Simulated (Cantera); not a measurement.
Cantera run, input and output.

```python
import numpy as np
import cantera as ct

gas = ct.Solution("gri30.yaml")
gas.TPX = 475, 63000, {'C2H4': 1, 'O2': 2.73, 'N2': 8.18}
flame = ct.FreeFlame(gas, width=0.055)
flame.set_refine_criteria(ratio=3, slope=0.08, curve=0.16)
flame.transport_model = "mixture-averaged"
flame.solve(loglevel=0, auto=True)
z, T = flame.grid, flame.T
thick = (T[-1] - T[0]) / np.gradient(T, z).max()
show = ['C2H4', 'O2', 'HCO', 'CH4', 'C2H', 'C2H2']
print(f"laminar burning velocity  {flame.velocity[0] * 100:.3f} cm/s")
print(f"burnt temperature         {T[-1]:.1f} K")
print(f"thermal thickness         {thick * 1e3:.4f} mm")
print(f"grid points               {len(z)}")
z0 = z[flame.heat_release_rate.argmax()]
print(f"{'z/mm':>9s}{'T/K':>9s}{'u/(m/s)':>9s}" + "".join(f"{s:>11s}" for s in show))
rows = []
for k in (-3, -2, -1.5, -1, -0.5, -0.25, 0, 0.25, 0.5, 1, 2, 4, 8):
    zz = z0 + k * thick
    rows.append([k * thick, np.interp(zz, z, T), np.interp(zz, z, flame.velocity),
                 *(np.interp(zz, z, flame.X[gas.species_index(s)]) for s in show)])
    print(f"{rows[-1][0] * 1e3:9.3f}{rows[-1][1]:9.1f}{rows[-1][2]:9.3f}" + "".join(f"{x:11.3e}" for x in rows[-1][3:]))
```

Result:

```
laminar burning velocity  247.395 cm/s
burnt temperature         2582.5 K
thermal thickness         0.2986 mm
grid points               166
     z/mm      T/K  u/(m/s)       C2H4         O2        HCO        CH4        C2H       C2H2
   -0.896    475.0    2.474  8.395e-02  2.292e-01  2.501e-13  1.933e-08  7.324e-26  1.052e-09
   -0.597    475.1    2.477  8.389e-02  2.290e-01  2.218e-11  4.026e-07  1.801e-22  3.293e-08
   -0.448    476.0    2.485  8.376e-02  2.286e-01  4.130e-10  3.127e-06  4.327e-20  3.606e-07
   -0.299    486.4    2.549  8.324e-02  2.270e-01  1.234e-08  3.383e-05  1.752e-17  6.065e-06
   -0.149    775.9    4.151  7.172e-02  2.028e-01  8.354e-06  8.665e-04  9.520e-11  4.307e-04
   -0.075   1265.8    6.946  4.493e-02  1.557e-01  1.366e-04  1.637e-03  2.355e-07  2.143e-03
    0.000   1732.3    9.742  1.453e-02  1.024e-01  2.482e-04  1.117e-03  9.305e-06  4.326e-03
    0.075   2011.4   11.453  1.935e-03  6.468e-02  1.409e-04  3.453e-04  2.011e-05  2.245e-03
    0.149   2112.2   12.054  1.161e-04  4.482e-02  3.580e-05  5.767e-05  5.635e-06  3.319e-04
    0.299   2154.3   12.243  1.593e-07  3.122e-02  5.378e-07  6.697e-07  3.351e-08  1.349e-06
    0.597   2191.0   12.371  3.106e-12  2.573e-02  1.311e-07  2.050e-10  2.447e-12  8.426e-11
    1.195   2237.0   12.574  1.014e-17  2.353e-02  1.117e-07  7.159e-15  3.110e-17  1.000e-15
    2.389   2302.0   12.876  5.301e-24  2.177e-02  8.921e-08  4.597e-16  4.732e-21  1.396e-19
```

Model: GRI-Mech 3.0 (53 species, 325 reactions), integrated in Cantera. GRI-Mech 3.0 was tuned for natural gas; its chemistry of ethylene as a main component is partial and can be far from experiment. Burning velocities carry a grid error of a few per cent, more on coarse grids.
